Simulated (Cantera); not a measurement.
What does this Cantera script print?

```python
import numpy as np
import cantera as ct

gas = ct.Solution("gri30.yaml")
gas.TPX = 1300, 101325, {'C2H6': 0.0044, 'O2': 0.0086, 'N2': 1}
inlet = ct.Reservoir(gas, clone=True)

reactor = ct.IdealGasConstPressureReactor(gas, energy="off", clone=False)
exhaust = ct.Reservoir(gas, clone=True)
tau = [1.5, 0.45, 0.13, 0.04, 0.012, 0.0035, 0.001, 0.0003][0]
for a, b in ((inlet, reactor), (reactor, exhaust)):
    ct.MassFlowController(a, b, mdot=lambda t: reactor.mass / tau)
net = ct.ReactorNet([reactor])
show = ['C2H6', 'O2', 'H2', 'H2O', 'C2H', 'NO2']

rows = []
print(f"{'tau/s':>10s}{'T/K':>9s}" + "".join(f"{s:>11s}" for s in show))
for tau in [1.5, 0.45, 0.13, 0.04, 0.012, 0.0035, 0.001, 0.0003]:
    net.initial_time = 0.0
    net.advance(30 * tau)
    before = gas.X
    net.advance(40 * tau)
    drift = np.max(np.abs(gas.X - before) / (gas.X + 1e-9))
    rows.append([gas.T, *gas[show].X, drift])
    print(f"{tau:10.3e}{gas.T:9.1f}" + "".join(f"{x:11.3e}" for x in gas[show].X))
```

Output:

```
     tau/s      T/K       C2H6         O2         H2        H2O        C2H        NO2
 1.500e+00   1300.0  1.518e-05  2.764e-04  4.353e-03  7.201e-03  3.191e-10  9.688e-12
 4.500e-01   1300.0  2.756e-05  4.795e-04  4.290e-03  7.149e-03  5.622e-10  2.119e-11
 1.300e-01   1300.0  5.468e-05  8.853e-04  4.251e-03  6.869e-03  9.506e-10  4.099e-11
 4.000e-02   1300.0  1.149e-04  1.654e-03  4.257e-03  6.192e-03  1.483e-09  6.307e-11
 1.200e-02   1300.0  2.770e-04  3.133e-03  4.198e-03  4.818e-03  2.142e-09  7.548e-11
 3.500e-03   1300.0  7.642e-04  5.420e-03  3.531e-03  2.798e-03  2.180e-09  6.090e-11
 1.000e-03   1300.0  2.149e-03  7.634e-03  1.794e-03  9.005e-04  5.604e-10  1.623e-11
 3.000e-04   1300.0  3.708e-03  8.364e-03  4.549e-04  1.610e-04  1.974e-11  1.107e-12
```

Detailed kinetics in Cantera: GRI-Mech 3.0 (53 species, 325 reactions).
